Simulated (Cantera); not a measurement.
Stirred combustor or abatement burner

A perfectly stirred reactor is fed with C2H4 : O2 : N2 = 1 : 3.75 : 14.1 (molar parts), equivalence ratio 0.80, at 1.10 bar; it is adiabatic with a 600 K inlet, and is followed from long to short residence time, starting on the burning branch (τ in s: 0.2, 0.095, 0.047, 0.023, 0.011, 0.0054, 0.0027, 0.0013, 0.00063, 0.00031, 0.00015, 7.4e-05, 3.6e-05).

Cantera simulation using GRI-Mech 3.0 (53 species, 325 reactions); the numbers are that mechanism's predictions, not measurements. GRI-Mech 3.0 was tuned for natural gas; its chemistry of ethylene as a main component is partial and can be far from experiment.

```
τ (s)    T (K)    x C2H4    x O2    x C2H6   x H2O       x H     x H2
-------  -----  --------  ------  --------  ------  --------  -------
0.20      2334   3.84e-7  0.0393    <1e-12   0.101  0.000423  0.00131
0.095     2333   7.80e-7  0.0399    <1e-12   0.101  0.000455  0.00136
0.047     2329   1.49e-6  0.0406    <1e-12   0.101  0.000515  0.00147
0.023     2318   2.79e-6  0.0416    <1e-12   0.100  0.000635  0.00167
0.011     2297   5.06e-6  0.0428    <1e-12  0.0991  0.000888  0.00204
0.0054    2263   8.58e-6  0.0442  2.54e-12  0.0976   0.00135  0.00262
0.0027    2217   1.40e-5  0.0459  6.42e-12  0.0956   0.00212  0.00339
0.0013    2158   2.36e-5  0.0479  1.75e-11  0.0931   0.00335  0.00438
0.00063   2092   4.09e-5  0.0500  5.08e-11  0.0904   0.00503  0.00544
0.00031   2022   7.33e-5  0.0524  1.63e-10  0.0876   0.00698  0.00646
0.00015   1949  0.000143  0.0556  6.34e-10  0.0851   0.00893  0.00738
7.4e-5    1873  0.000303  0.0604   3.08e-9  0.0831    0.0101  0.00815
3.6e-5    1778  0.000823  0.0700   2.88e-8  0.0811   0.00931  0.00921
```
x: mole fraction; the columns are a selection and need not sum to one.
